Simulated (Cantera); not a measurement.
A closed system holds: 1 mol CHF₃, 0.76 mol F₂, equilibrated at 1950 K and 0.280 bar.

These are equilibrium values from Cantera (NASA tables, ideal gas, pure condensed phases), not measurements of a reactor. Candidate condensed phases: C, C₆H₆, C₇H₈, C₈H₁₈; 95 gas species. Gases not in the tables: C₂F₆ and larger saturated fluorocarbons. The numbers say what is thermodynamically allowed, not how fast it happens.

Base state: HF 0.529, CF₄ 0.459, CF₂ 0.00933, CF₃ 0.00157, F 0.00148, CHF₃ 1.88e-5 (mole fractions); condensed: C(graphite).

What changes in the equilibrium state with this change: temperature from 1950 K to 3148.15 K?


| species | before | after |
|---|---|---|
| F | 0.00148 | 0.487 |
| HF | 0.529 | 0.260 |
| CF₂ | 0.00933 | 0.178 |
| CF₄ | 0.459 | 0.000546 |
| CF | 5.34e-6 | 0.0672 |
| C₃ | <1e-9 | 0.00354 |
| C | <1e-9 | 0.000618 |
| C₂ | <1e-9 | 0.000416 |
| C(graphite), mol | 0.111 | 0 |
